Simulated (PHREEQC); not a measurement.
Model water analysis in mg/L, 65 °C, pH 3.47, pe 9.9:

```
constituent  mg/L
-----------  ----
Na            106
K             839
Ca            150
Mg            121
Cl            503
S(6) as SO4  2240
Zn            4.5
Al            200
```

Valence states are taken as typed.

Computed with PHREEQC (ion-association model, phreeqc.dat).

Problem. Give the saturation index SI = log(IAP/K) of Gypsum (CaSO4:2H2O), Sylvite (KCl), before anything precipitates. Which could form?

Solution. Gypsum -0.64; Sylvite -4.82. All of them are undersaturated. (pH 3.47.)

Away from 25 °C the constants follow the database's enthalpies or fits; those with neither stay at their 25 °C values.

A positive SI says that a solid can form, not how fast.
